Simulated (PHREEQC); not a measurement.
Part of a PHREEQC output (ion-association model, wateq4f.dat) (species under 1e-09 mol/kgw left out):

```
Initial solution 1.

-----------------------------Solution composition------------------------------

	Elements           Molality       Moles

	F                 2.300e-04   2.300e-04
	Na                2.300e-04   2.300e-04
	Ni                2.000e-03   2.000e-03
	S(6)              2.000e-03   2.000e-03

----------------------------Description of solution----------------------------

                                       pH  =   6.668      Charge balance
                                       pe  =   4.000
                        Activity of water  =   1.000
                 Ionic strength (mol/kgw)  =   7.186e-03
                       Mass of water (kg)  =   1.000e+00
                 Total alkalinity (eq/kg)  =  -5.123e-19
                       Temperature (°C)  =  10.00
                  Electrical balance (eq)  =   8.843e-16
 Percent error, 100*(Cat-|An|)/(Cat+|An|)  =   0.00
                               Iterations  =   4
                                  Total H  = 1.110124e+02
                                  Total O  = 5.551422e+01

----------------------------Distribution of species----------------------------

                                               Log       Log       Log    mole V
   Species          Molality    Activity  Molality  Activity     Gamma  cm³/mol

   H+              2.320e-07   2.146e-07    -6.635    -6.668    -0.034      0.00
   OH-             1.489e-08   1.363e-08    -7.827    -7.865    -0.038     (0)
   H2O             5.551e+01   9.999e-01     1.744    -0.000     0.000     18.02
F             2.300e-04
   F-              2.244e-04   2.054e-04    -3.649    -3.687    -0.038     (0)
   NiF+            5.481e-06   5.024e-06    -5.261    -5.299    -0.038     (0)
   HF              5.083e-08   5.091e-08    -7.294    -7.293     0.001     (0)
   NaF             2.476e-08   2.480e-08    -7.606    -7.606     0.001     (0)
Na            2.300e-04
   Na+             2.287e-04   2.098e-04    -3.641    -3.678    -0.037     (0)
   NaSO4-          1.280e-06   1.176e-06    -5.893    -5.929    -0.037     (0)
   NaF             2.476e-08   2.480e-08    -7.606    -7.606     0.001     (0)
Ni            2.000e-03
   Ni+2            1.737e-03   1.226e-03    -2.760    -2.912    -0.151     (0)
   NiSO4           2.576e-04   2.580e-04    -3.589    -3.588     0.001     (0)
   NiF+            5.481e-06   5.024e-06    -5.261    -5.299    -0.038     (0)
   NiOH+           2.833e-07   2.597e-07    -6.548    -6.586    -0.038     (0)
   Ni(SO4)2-2      2.781e-08   1.963e-08    -7.556    -7.707    -0.151     (0)
   Ni(OH)2         2.657e-09   2.661e-09    -8.576    -8.575     0.001     (0)
S(6)          2.000e-03
   SO4-2           1.741e-03   1.237e-03    -2.759    -2.908    -0.149     (0)
   NiSO4           2.576e-04   2.580e-04    -3.589    -3.588     0.001     (0)
   NaSO4-          1.280e-06   1.176e-06    -5.893    -5.929    -0.037     (0)
   Ni(SO4)2-2      2.781e-08   1.963e-08    -7.556    -7.707    -0.151     (0)
   HSO4-           2.072e-08   1.900e-08    -7.684    -7.721    -0.038     (0)

------------------------------Saturation indices-------------------------------

  Phase               SI** log IAP   log K(283 K,   1 atm)

  Bunsenite        -2.95     10.43   13.38  NiO
  H2(g)           -21.34    -24.42   -3.08  H2
  H2O(g)           -1.92     -0.00    1.92  H2O
  Mirabilite       -8.41    -10.26   -1.85  Na2SO4:10H2O
  Morenosite       -3.35     -5.82   -2.47  NiSO4:7H2O
  Ni(OH)2           0.81     10.43    9.62  Ni(OH)2
  Ni4(OH)6SO4      -6.54     25.46   32.00  Ni4(OH)6SO4
  O2(g)           -45.87    -48.64   -2.77  O2
  Retgersite       -3.74     -5.82   -2.08  NiSO4:6H2O
  Thenardite      -10.11    -10.26   -0.16  Na2SO4

**For a gas, SI = log10(fugacity). Fugacity = pressure * phi / 1 atm.
  For ideal gases, phi = 1.
```

**Question.** What share of the S does its main species hold, and what mean charge does dissolved S carry?

**Answer.** SO4-2 holds 87 % of the S; over all its species the charge per S is -1.74.

No solid was allowed to form. Species that the database lacks are ignored. In wateq4f.dat the enthalpy of Ni(OH)2 has the wrong sign, so its saturation index can't be trusted away from 25 °C. Away from 25 °C the constants follow the database's enthalpies or fits; those with neither stay at their 25 °C values. Rows of some solids may be left out of the saturation table. The pe isn't typed and stays at its default of 4, so the indices of metals, sulfur and redox gases mean little. Solids whose constants lack an enthalpy keep their 25 °C log K in the table.
